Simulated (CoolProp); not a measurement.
The fluid at 293.15 K and 6.49 MPa is throttled through a valve to 0.818 MPa with no heat exchange. The same conditions are run with several fluids, on thermodynamics alone (safety and materials aside).

Values from CoolProp's reference Helmholtz-energy equation of state of each fluid (CH3F (R41): Lemmon 2006; R21: Platzer 1990; R1123: Akasaka 2020; n-undecane: Aleksandrov 2011; R407C: Lemmon 2003). The equations of Platzer and Polt are older, rougher fits. Blends and air are pseudo-pure fits.

```json
[
 {"fluid": "CH3F (R41)", "temperature change (K)": "___", "final phase": "two-phase, vapour fraction 0.299", "final density (kg/m³)": "52.0"},
 {"fluid": "R21", "temperature change (K)": "___", "final phase": "liquid", "final density (kg/m³)": "___"},
 {"fluid": "R1123", "temperature change (K)": "-29.3", "final phase": "___", "final density (kg/m³)": "___"},
 {"fluid": "n-undecane", "temperature change (K)": "___", "final phase": "liquid", "final density (kg/m³)": "___"},
 {"fluid": "R407C", "temperature change (K)": "-7.9", "final phase": "two-phase, vapour fraction 0.061", "final density (kg/m³)": "393"}
]
```

**Question.** Some entries are withheld; supply them.

**Answer.** 
- CH3F (R41), temperature change (K): -50.1
- R21, temperature change (K): +2.0
- R21, final density (kg/m³): 1380
- R1123, final phase: two-phase, vapour fraction 0.235
- R1123, final density (kg/m³): 140
- n-undecane, temperature change (K): +2.4
- n-undecane, final density (kg/m³): 739
